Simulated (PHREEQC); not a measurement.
PHREEQC input (Pitzer model, pitzer.dat):

```
SOLUTION 1
  temp 20
  units mol/kgw
  pH 7 charge
  Na 0.99
  Cl 3.1
  K 3.1
END
```

Output (species under 1e-08 mol/kgw left out):

```
Initial solution 1.

-----------------------------Solution composition------------------------------

	Elements           Molality       Moles

	Cl                3.100e+00   3.100e+00
	K                 3.100e+00   3.100e+00
	Na                9.900e-01   9.900e-01

----------------------------Description of solution----------------------------

                                       pH  =  14.171      Charge balance
                                       pe  =   4.000
    Specific Conductance (µS/cm,  20°C)  = 255275
                        Density (g/cm³)  =   1.15526
                               Volume (L)  =   1.09993
                        Activity of water  =   0.861
                 Ionic strength (mol/kgw)  =   4.090e+00
                       Mass of water (kg)  =   1.000e+00
                 Total alkalinity (eq/kg)  =   9.900e-01
                       Temperature (°C)  =  20.00
                  Electrical balance (eq)  =  -1.326e-08
 Percent error, 100*(Cat-|An|)/(Cat+|An|)  =  -0.00
                               Iterations  =  14
                         Gamma iterations  =   4
                      Osmotic coefficient  =   1.01610
                         Density of water  =   0.99820
                                  Total H  = 1.120024e+02
                                  Total O  = 5.649622e+01

----------------------------Distribution of species----------------------------

                                                    MacInnes  MacInnes
                                MacInnes       Log       Log       Log    mole V
   Species          Molality    Activity  Molality  Activity     Gamma  cm³/mol

   OH-             9.900e-01   8.737e-01    -0.004    -0.059    -0.054      1.92
   H2O             5.551e+01   8.609e-01     1.744    -0.065     0.000     18.05
Cl            3.100e+00
   Cl-             3.100e+00   1.773e+00     0.491     0.249    -0.243     19.61
K             3.100e+00
   K+              3.100e+00   1.985e+00     0.491     0.298    -0.194     11.22
Na            9.900e-01
   Na+             9.900e-01   6.831e-01    -0.004    -0.166    -0.161      0.65

------------------------------Saturation indices-------------------------------

  Phase               SI** log IAP   log K(293 K,   1 atm)

  H2O(g)           -1.70     -0.07    1.63  H2O
  Halite           -1.49      0.08    1.57  NaCl
  Sylvite          -0.30      0.55    0.84  KCl

**For a gas, SI = log10(fugacity). Fugacity = pressure * phi / 1 atm.
  For ideal gases, phi = 1.
```

No solid was allowed to form. In brines, pH and single-ion activities rest on the MacInnes convention. Rows of some solids may be left out of the saturation table. The pe isn't typed and stays at its default of 4, so the indices of metals, sulfur and redox gases mean little.
